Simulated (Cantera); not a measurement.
A freely propagating, adiabatic, planar premixed flame of 6.54 % C2H4, 19.6 % O2, 73.9 % N2, unburnt at 550 K and 3.60 bar; mixture-averaged transport, grid criteria slope 0.08 and curve 0.16, no radiation.

Detailed kinetics in Cantera: GRI-Mech 3.0 (53 species, 325 reactions). GRI-Mech 3.0 was tuned for natural gas; its chemistry of ethylene as a main component is partial and can be far from experiment. Burning velocities carry a grid error of a few per cent, more on coarse grids.

### Question
Predict: laminar burning velocity; thermal thickness; peak x(CH2); peak x(CO).

### Answer
```
Item                         Result
------------------------  ---------
laminar burning velocity   181 cm/s
thermal thickness         0.0735 mm
peak x(CH2)                 8.26e-5
peak x(CO)                   0.0821
```
